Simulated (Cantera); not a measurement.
Charge: 1 mol TEOS, a varied amount of N₂O, 8.5 mol H₂, 0.1 mol H₂O, at 0.390 bar.

These are equilibrium values from Cantera (NASA tables, ideal gas, pure condensed phases), not measurements of a reactor. Candidate condensed phases: C, C₆H₆, C₇H₈, C₈H₁₈, H₂O, Si, SiC, SiO₂, Si₂N₂O, Si₃N₄; 151 gas species. The feed counts by its element totals alone. Mutual solubility and eutectic melting of coexisting phases are not modelled. The tables hold silica as quartz up to 1696 K and as liquid above; real silica turns to tridymite and cristobalite and melts near 1996 K. Gases not in the tables: Si(OH)₄. Equilibrium is a limit: real reactors are often held back by kinetics, nucleation or transport.

Stable condensed phases, one row left out:

```
T in K \ n(N₂O) in mol
         0.42 0.55 0.73 0.97  1.3  1.7  2.2    3  3.9  5.2  6.8    9   12
   1723     A    A    A    A    A    A    A    B    B    C    D    D    D
   1523     E    E    B    B    B    B    B    B    B    C    D    D    D
   1423     F    F    F    E    E    E    E    F    F    F    D    D    D
   1323     F    F    F    F    F    F    F    F    F    F    D    D    D
   1223     F    F    F    F    F    F    F    F    F    F    D    D    D
   1123     F    F    F    F    F    F    F    F    F    F    D    D    D
   1023     F    F    F    F    F    F    F    F    F    F    D    D    D
    923     F    F    F    F    F    F    F    F    F    F    F    D    D
    823     F    F    F    F    F    F    F    F    F    F    F    F    F
    723     F    F    F    F    F    F    F    F    F    F    F    F    F
    623     F    F    F    F    F    F    F    F    F    F    F    F    F
```

A: C + SiC; B: C + Si₂N₂O; C: SiO₂ + Si₂N₂O; D: SiO₂; E: C + SiO₂ + Si₂N₂O; F: C + SiO₂.

**Question.** Give the row for 1623 K.

**Answer.** 0.42: C + SiC + Si₂N₂O; 0.55: C + SiC + Si₂N₂O; 0.73: C + Si₂N₂O; 0.97: C + Si₂N₂O; 1.3: C + Si₂N₂O; 1.7: C + Si₂N₂O; 2.2: C + Si₂N₂O; 3: C + Si₂N₂O; 3.9: C + Si₂N₂O; 5.2: SiO₂ + Si₂N₂O; 6.8: SiO₂; 9: SiO₂; 12: SiO₂.
